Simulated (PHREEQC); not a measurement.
Consider water at 30 °C with 2.6 mmol/kgw KF, 0.08 mmol/kgw Cs2SO4 and 0.85 mmol/kgw BaCl2. Closed to the air; pH follows from the charge balance.

The numbers come from PHREEQC with the ion-association model, wateq4f.dat.

```
quantity               before    after
--------------------  -------  -------
pH                       7.25     7.22
SO4-2 (mol/kgw)       6.45e-5  3.61e-5
BaSO4 (mol/kgw)       1.45e-5  4.36e-5
KSO4- (mol/kgw)       9.39e-7  3.79e-7
HF (mol/kgw)          2.19e-7  2.16e-7
HF2- (mol/kgw)        2.27e-9  2.25e-9
SI of Barite (BaSO4)    +2.36    +2.84
SI of BaF2 (BaF2)       -2.70    -1.91
```

Q: Which change was made?
A) BaCl2 from 0.00085 to 0.00127 mol/kgw
B) Cs2SO4 from 8e-05 to 4e-05 mol/kgw
C) temperature from 30 to 55 °C
D) BaCl2 from 0.00085 to 0.0085 mol/kgw
E) temperature from 30 to 40 °C

A: D, BaCl2 from 0.00085 to 0.0085 mol/kgw

No solid was allowed to form. Some of these states are supersaturated (in Barite, for instance).
